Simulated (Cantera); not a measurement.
What does this Cantera script print?

```python
import numpy as np
import cantera as ct

gas_names = """
    H HNO HNO2 HNO3 HO2 H2 H2O H2O2 N NH NH2 NH3 NH2OH NO NO2 NO3 N2 N2H2 N2H4 N2O O OH O2 O3 Si SiH
    SiH2 SiH3 SiH4 SiN SiO SiO2 Si2 Si2N Si3
""".split()
cond_names = """
    H2O(s) H2O(L) Si(cr) Si(L) SiO2(Lqz) SiO2(hqz) SiO2(L) Si2N2O(s) Si3N4(a)
""".split()


def load(file, names, dense=False):
    # The tables refer to 1 bar. Condensed volumes are neglected.
    table = {s.name: s for s in ct.Species.list_from_file(file)}
    out = []
    for n in names:
        d = dict(table[n].input_data)
        d["thermo"] = dict(d["thermo"], **{"reference-pressure": 1e5})
        if dense:
            d["equation-of-state"] = {"model": "constant-volume", "density": "1e6 g/cm^3"}
        out.append(ct.Species.from_dict(d))
    return out


gas = ct.Solution(thermo="ideal-gas", species=load("nasa_gas.yaml", gas_names))
cond = {s.name: ct.Solution(thermo="fixed-stoichiometry", species=[s], name=s.name)
        for s in load("nasa_condensed.yaml", cond_names, dense=True)}
atoms = {
    'Si3N4': {'Si': 3, 'N': 4},
    'N2O': {'N': 2, 'O': 1},
    'H2': {'H': 2},
}
top_T = {'Si2N2O(s)': 2100, 'Si3N4(a)': 2400}  # K; cautious upper limits of use, not melting points


def equilibrate(T, P, feed):
    n = {}
    for name, mol in feed.items():
        for a, k in atoms[name].items():
            n[a] = n.get(a, 0.0) + k * mol
    gas.TPX = T, P, n
    mass = sum(n.values()) * gas.mean_molecular_weight
    gas.equilibrate("TP")
    valid = [c for c in cond.values() if c.min_temp <= T <= top_T.get(c.name, c.max_temp)]
    mix = ct.Mixture([(gas, mass / gas.mean_molecular_weight)] + [(c, 0.0) for c in valid])
    mix.T, mix.P = T, P
    mix.equilibrate("TP", solver="vcs", rtol=1e-11, max_steps=5000)
    return mix


results = []
P = 133.322  # Pa
for T in [1000, 1050, 1100, 1150, 1200, 1250, 1300, 1350, 1400, 1450, 1500, 1550, 1600, 1650]:
    for m in [61, 78, 99, 130, 160, 210, 270, 340, 440]:
        feed = {'Si3N4': 1, 'N2O': 2, 'H2': m}  # mol
        mix = equilibrate(T, P, feed)
        results.append((T, P, feed, dict(zip(mix.species_names, mix.species_moles))))

for T, P, feed, n in results:
    print(f"{T:7g} {feed['H2']:10.4g}  " + (" + ".join(c for c in cond_names if n.get(c, 0) > 1e-12) or "gas only"))
```

Output:

```
   1000         61  SiO2(hqz) + Si2N2O(s)
   1000         78  SiO2(hqz) + Si2N2O(s)
   1000         99  SiO2(hqz) + Si2N2O(s)
   1000        130  SiO2(hqz) + Si2N2O(s)
   1000        160  SiO2(hqz) + Si2N2O(s)
   1000        210  SiO2(hqz) + Si2N2O(s)
   1000        270  SiO2(hqz) + Si2N2O(s)
   1000        340  SiO2(hqz) + Si2N2O(s)
   1000        440  SiO2(hqz) + Si2N2O(s)
   1050         61  SiO2(hqz) + Si2N2O(s)
   1050         78  SiO2(hqz) + Si2N2O(s)
   1050         99  SiO2(hqz) + Si2N2O(s)
   1050        130  SiO2(hqz) + Si2N2O(s)
   1050        160  SiO2(hqz) + Si2N2O(s)
   1050        210  SiO2(hqz) + Si2N2O(s)
   1050        270  SiO2(hqz) + Si2N2O(s)
   1050        340  SiO2(hqz) + Si2N2O(s)
   1050        440  SiO2(hqz) + Si2N2O(s)
   1100         61  SiO2(hqz) + Si2N2O(s)
   1100         78  SiO2(hqz) + Si2N2O(s)
   1100         99  SiO2(hqz) + Si2N2O(s)
   1100        130  SiO2(hqz) + Si2N2O(s)
   1100        160  SiO2(hqz) + Si2N2O(s)
   1100        210  SiO2(hqz) + Si2N2O(s)
   1100        270  SiO2(hqz) + Si2N2O(s)
   1100        340  SiO2(hqz) + Si2N2O(s)
   1100        440  SiO2(hqz) + Si2N2O(s)
   1150         61  SiO2(hqz) + Si2N2O(s)
   1150         78  SiO2(hqz) + Si2N2O(s)
   1150         99  SiO2(hqz) + Si2N2O(s)
   1150        130  SiO2(hqz) + Si2N2O(s)
   1150        160  SiO2(hqz) + Si2N2O(s)
   1150        210  SiO2(hqz) + Si2N2O(s)
   1150        270  SiO2(hqz) + Si2N2O(s)
   1150        340  SiO2(hqz) + Si2N2O(s)
   1150        440  SiO2(hqz) + Si2N2O(s)
   1200         61  SiO2(hqz) + Si2N2O(s)
   1200         78  SiO2(hqz) + Si2N2O(s)
   1200         99  SiO2(hqz) + Si2N2O(s)
   1200        130  SiO2(hqz) + Si2N2O(s)
   1200        160  SiO2(hqz) + Si2N2O(s)
   1200        210  SiO2(hqz) + Si2N2O(s)
   1200        270  SiO2(hqz) + Si2N2O(s)
   1200        340  SiO2(hqz) + Si2N2O(s)
   1200        440  SiO2(hqz) + Si2N2O(s)
   1250         61  SiO2(hqz) + Si2N2O(s)
   1250         78  SiO2(hqz) + Si2N2O(s)
   1250         99  SiO2(hqz) + Si2N2O(s)
   1250        130  SiO2(hqz) + Si2N2O(s)
   1250        160  SiO2(hqz) + Si2N2O(s)
   1250        210  SiO2(hqz) + Si2N2O(s)
   1250        270  SiO2(hqz) + Si2N2O(s)
   1250        340  SiO2(hqz) + Si2N2O(s)
   1250        440  SiO2(hqz) + Si2N2O(s)
   1300         61  SiO2(hqz) + Si2N2O(s)
   1300         78  SiO2(hqz) + Si2N2O(s)
   1300         99  SiO2(hqz) + Si2N2O(s)
   1300        130  SiO2(hqz) + Si2N2O(s)
   1300        160  SiO2(hqz) + Si2N2O(s)
   1300        210  SiO2(hqz) + Si2N2O(s)
   1300        270  SiO2(hqz) + Si2N2O(s)
   1300        340  SiO2(hqz) + Si2N2O(s)
   1300        440  SiO2(hqz) + Si2N2O(s)
   1350         61  SiO2(hqz) + Si2N2O(s)
   1350         78  SiO2(hqz) + Si2N2O(s)
   1350         99  SiO2(hqz) + Si2N2O(s)
   1350        130  SiO2(hqz) + Si2N2O(s)
   1350        160  SiO2(hqz) + Si2N2O(s)
   1350        210  SiO2(hqz) + Si2N2O(s)
   1350        270  SiO2(hqz) + Si2N2O(s)
   1350        340  SiO2(hqz) + Si2N2O(s)
   1350        440  SiO2(hqz) + Si2N2O(s)
   1400         61  SiO2(hqz) + Si2N2O(s)
   1400         78  SiO2(hqz) + Si2N2O(s)
   1400         99  SiO2(hqz) + Si2N2O(s)
   1400        130  SiO2(hqz) + Si2N2O(s)
   1400        160  SiO2(hqz) + Si2N2O(s)
   1400        210  SiO2(hqz) + Si2N2O(s)
   1400        270  Si2N2O(s)
   1400        340  Si2N2O(s)
   1400        440  Si2N2O(s)
   1450         61  SiO2(hqz) + Si2N2O(s)
   1450         78  SiO2(hqz) + Si2N2O(s)
   1450         99  Si2N2O(s)
   1450        130  Si2N2O(s)
   1450        160  Si2N2O(s)
   1450        210  Si2N2O(s)
   1450        270  Si2N2O(s)
   1450        340  Si2N2O(s)
   1450        440  Si2N2O(s)
   1500         61  Si2N2O(s)
   1500         78  Si2N2O(s)
   1500         99  Si2N2O(s)
   1500        130  Si2N2O(s)
   1500        160  Si2N2O(s)
   1500        210  Si2N2O(s)
   1500        270  Si2N2O(s)
   1500        340  Si2N2O(s)
   1500        440  Si(cr) + Si2N2O(s)
   1550         61  Si2N2O(s)
   1550         78  Si2N2O(s)
   1550         99  Si2N2O(s)
   1550        130  Si(cr) + Si2N2O(s)
   1550        160  Si(cr) + Si2N2O(s)
   1550        210  Si(cr)
   1550        270  Si(cr)
   1550        340  Si(cr)
   1550        440  Si(cr)
   1600         61  Si(cr) + Si2N2O(s)
   1600         78  Si(cr)
   1600         99  Si(cr)
   1600        130  Si(cr)
   1600        160  Si(cr)
   1600        210  Si(cr)
   1600        270  Si(cr)
   1600        340  Si(cr)
   1600        440  Si(cr)
   1650         61  Si(cr)
   1650         78  Si(cr)
   1650         99  Si(cr)
   1650        130  Si(cr)
   1650        160  Si(cr)
   1650        210  Si(cr)
   1650        270  Si(cr)
   1650        340  Si(cr)
   1650        440  Si(cr)
```

These are equilibrium values from Cantera (NASA tables, ideal gas, pure condensed phases), not measurements of a reactor. Mutual solubility and eutectic melting of coexisting phases are not modelled. The tables hold silica as quartz up to 1696 K and as liquid above; real silica turns to tridymite and cristobalite and melts near 1996 K.
